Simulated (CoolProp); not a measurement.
CF3OCH3 (HFE-143m) along the isotherm 408.1 K: fugacity coefficient from the reference equation and from simpler models built on Tc = 377.9 K, pc = 36.45 bar, ω = 0.289; each cubic takes its own stable root.

Model: reference Helmholtz-energy equation of state, Akasaka 2012, in CoolProp.

| p (bar) | phase | reference |
|---|---|---|
| 0.173 | gas | 0.9987 |
| 0.279 | gas | 0.9979 |
| 0.451 | gas | 0.9965 |
| 0.729 | gas | 0.9944 |
| 1.18 | gas | 0.9909 |
| 1.9 | gas | 0.9854 |
| 3.07 | gas | 0.9765 |
| 4.97 | gas | 0.9621 |
| 8.03 | gas | 0.9390 |
| 13 | gas | 0.9022 |
| 20.9 | gas | 0.8450 |
| 33.8 | gas | 0.7544 |
| 54.7 | supercritical | 0.6133 |

Q: How far does each simpler model (van der Waals, Soave-Redlich-Kwong, Peng-Robinson) lie from the reference over these 13 states: mean and median of the absolute difference, and the worst?

A: 
- van der Waals: mean 0.7 %, median 0.3 %, worst +2.6 % at 408.1 K and 33.8 bar
- Soave-Redlich-Kwong: mean 0.7 %, median 0.2 %, worst +4.2 % at 408.1 K and 54.7 bar
- Peng-Robinson: mean 0.2 %, median 0.1 %, worst -0.8 % at 408.1 K and 33.8 bar
